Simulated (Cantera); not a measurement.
**Reactions in the system N-O-Si**

Source: NASA polynomial tables (part measured, part estimated), evaluated in Cantera. Values are per mole of reaction as written; species without (g) are pure solids or liquids, kept so even where they would boil at 1 bar.

2 SiO(g) ⇌ SiO₂ + Si

```tsv
T (K)	ΔH° (kJ)	ΔS° (J/K)	ΔG° (kJ)	log10 K	condensed phases
473	-707.9	-357.6	-538.8	59.50	SiO₂(α-quartz), Si(s)
523	-707.0	-355.7	-521.0	52.03	SiO₂(α-quartz), Si(s)
573	-706.0	-353.9	-503.2	45.87	SiO₂(α-quartz), Si(s)
623	-704.9	-352.0	-485.6	40.71	SiO₂(α-quartz), Si(s)
673	-703.7	-350.2	-468.0	36.32	SiO₂(α-quartz), Si(s)
723	-702.4	-348.4	-450.5	32.55	SiO₂(α-quartz), Si(s)
773	-701.1	-346.6	-433.2	29.27	SiO₂(α-quartz), Si(s)
823	-699.6	-344.7	-415.9	26.40	SiO₂(α-quartz), Si(s)
873	-697.5	-342.2	-398.7	23.86	SiO₂(β-quartz), Si(s)
```

4 NO₂(g) + 3 SiO₂ ⇌ Si₃N₄ + 7 O₂(g)

```json
[
 {"T (K)": "473", "ΔH° (kJ)": "1851.6", "ΔS° (J/K)": "466.1", "ΔG° (kJ)": "1631.1", "log10 K": "-180.13", "condensed phases": "SiO₂(α-quartz), Si₃N₄(s)"},
 {"T (K)": "523", "ΔH° (kJ)": "1850.8", "ΔS° (J/K)": "464.6", "ΔG° (kJ)": "1607.9", "log10 K": "-160.58", "condensed phases": "SiO₂(α-quartz), Si₃N₄(s)"},
 {"T (K)": "573", "ΔH° (kJ)": "1849.8", "ΔS° (J/K)": "462.7", "ΔG° (kJ)": "1584.7", "log10 K": "-144.46", "condensed phases": "SiO₂(α-quartz), Si₃N₄(s)"},
 {"T (K)": "623", "ΔH° (kJ)": "1848.6", "ΔS° (J/K)": "460.7", "ΔG° (kJ)": "1561.6", "log10 K": "-130.93", "condensed phases": "SiO₂(α-quartz), Si₃N₄(s)"},
 {"T (K)": "673", "ΔH° (kJ)": "1847.2", "ΔS° (J/K)": "458.5", "ΔG° (kJ)": "1538.6", "log10 K": "-119.42", "condensed phases": "SiO₂(α-quartz), Si₃N₄(s)"},
 {"T (K)": "723", "ΔH° (kJ)": "1845.6", "ΔS° (J/K)": "456.3", "ΔG° (kJ)": "1515.8", "log10 K": "-109.51", "condensed phases": "SiO₂(α-quartz), Si₃N₄(s)"},
 {"T (K)": "773", "ΔH° (kJ)": "1843.8", "ΔS° (J/K)": "453.9", "ΔG° (kJ)": "1493.0", "log10 K": "-100.89", "condensed phases": "SiO₂(α-quartz), Si₃N₄(s)"},
 {"T (K)": "823", "ΔH° (kJ)": "1841.8", "ΔS° (J/K)": "451.3", "ΔG° (kJ)": "1470.4", "log10 K": "-93.32", "condensed phases": "SiO₂(α-quartz), Si₃N₄(s)"},
 {"T (K)": "873", "ΔH° (kJ)": "1838.0", "ΔS° (J/K)": "446.9", "ΔG° (kJ)": "1447.9", "log10 K": "-86.63", "condensed phases": "SiO₂(β-quartz), Si₃N₄(s)"}
]
```
